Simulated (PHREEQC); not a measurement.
Part of a PHREEQC output (ion-association model, phreeqc.dat) (species under 1e-09 mol/kgw left out):

```
Initial solution 1.

-----------------------------Solution composition------------------------------

	Elements           Molality       Moles

	C(4)              1.100e-01   1.100e-01
	N(-3)             1.100e-01   1.100e-01

----------------------------Description of solution----------------------------

                                       pH  =   7.764      Charge balance
                                       pe  =   4.000
    Specific Conductance (µS/cm,  25°C)  = 10585
                        Density (g/cm³)  =   1.00087
                               Volume (L)  =   1.00777
                        Activity of water  =   0.996
                 Ionic strength (mol/kgw)  =   1.080e-01
                       Mass of water (kg)  =   1.000e+00
                 Total alkalinity (eq/kg)  =   1.100e-01
                       Total CO2 (mol/kg)  =   1.100e-01
                       Temperature (°C)  =  25.00
                  Electrical balance (eq)  =   3.778e-10
 Percent error, 100*(Cat-|An|)/(Cat+|An|)  =   0.00
                               Iterations  =   4
                                  Total H  = 1.115561e+02
                                  Total O  = 5.583306e+01

----------------------------Distribution of species----------------------------

                                               Log       Log       Log    mole V
   Species          Molality    Activity  Molality  Activity     Gamma  cm³/mol

   OH-             7.743e-07   5.851e-07    -6.111    -6.233    -0.122     -3.71
   H+              2.096e-08   1.723e-08    -7.679    -7.764    -0.085      0.00
   H2O             5.551e+01   9.963e-01     1.744    -0.002     0.000     18.07
C(4)          1.100e-01
   HCO3-           1.062e-01   8.325e-02    -0.974    -1.080    -0.106     25.21
   CO2             3.158e-03   3.238e-03    -2.501    -2.490     0.011     34.43
   CO3-2           6.008e-04   2.265e-04    -3.221    -3.645    -0.424     -4.10
   (CO2)2          1.877e-07   1.924e-07    -6.727    -6.716     0.011     68.87
N(-3)         1.100e-01
   NH4+            1.074e-01   7.928e-02    -0.969    -1.101    -0.132     18.18
   NH3             2.557e-03   2.622e-03    -2.592    -2.581     0.011     24.42

------------------------------Saturation indices-------------------------------

  Phase               SI** log IAP   log K(298 K,   1 atm)

  CO2(g)           -1.02     -2.49   -1.47  CO2
  H2(g)           -23.58    -26.68   -3.10  H2
  H2O(g)           -1.50     -0.00    1.50  H2O
  NH3(g)           -4.38     -2.58    1.80  NH3
  O2(g)           -36.14    -39.03   -2.89  O2

**For a gas, SI = log10(fugacity). Fugacity = pressure * phi / 1 atm.
  For ideal gases, phi = 1.
```

What share of the C does its main species hold, and what mean charge does dissolved C carry?

HCO3- holds 97 % of the C; over all its species the charge per C is -0.98.

Precipitation was switched off in this run. Carbamate, which ammonia and carbonate form, is missing from the database. Rows of some solids may be left out of the saturation table. The pe isn't typed and stays at its default of 4, so the indices of metals, sulfur and redox gases mean little.
